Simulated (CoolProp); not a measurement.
A simple Rankine cycle with R1234ze(Z): condensing at 308.15 K, boiler at 0.922 MPa, turbine inlet 371.1 K, turbine efficiency 0.7, pump efficiency 0.7, no recuperator. Each further row changes one setting.

Values from CoolProp's reference Helmholtz-energy equation of state, Akasaka 2019.

```json
[
 {"case": "as stated", "thermal efficiency (%)": "8.0", "net work (kJ/kg)": "…", "heat in (kJ/kg)": "246", "turbine exit temperature (K)": "335.7", "volume ratio over the turbine": "3.85"},
 {"case": "turbine inlet 391.1 K", "thermal efficiency (%)": "8.1", "net work (kJ/kg)": "21.6", "heat in (kJ/kg)": "…", "turbine exit temperature (K)": "357.2", "volume ratio over the turbine": "…"},
 {"case": "condensing temperature 300.15 K", "thermal efficiency (%)": "9.3", "net work (kJ/kg)": "23.8", "heat in (kJ/kg)": "…", "turbine exit temperature (K)": "329.8", "volume ratio over the turbine": "…"},
 {"case": "boiler pressure 0.645 MPa", "thermal efficiency (%)": "…", "net work (kJ/kg)": "15.4", "heat in (kJ/kg)": "252", "turbine exit temperature (K)": "347.0", "volume ratio over the turbine": "2.61"},
 {"case": "turbine efficiency 0.6", "thermal efficiency (%)": "6.9", "net work (kJ/kg)": "16.8", "heat in (kJ/kg)": "246", "turbine exit temperature (K)": "…", "volume ratio over the turbine": "…"}
]
```

Question: Some entries are withheld; supply them.

Answer: 
- as stated, net work (kJ/kg): 19.8
- turbine inlet 391.1 K, heat in (kJ/kg): 268
- turbine inlet 391.1 K, volume ratio over the turbine: 3.77
- condensing temperature 300.15 K, heat in (kJ/kg): 256
- condensing temperature 300.15 K, volume ratio over the turbine: 4.99
- boiler pressure 0.645 MPa, thermal efficiency (%): 6.1
- turbine efficiency 0.6, turbine exit temperature (K): 338.8
- turbine efficiency 0.6, volume ratio over the turbine: 3.89
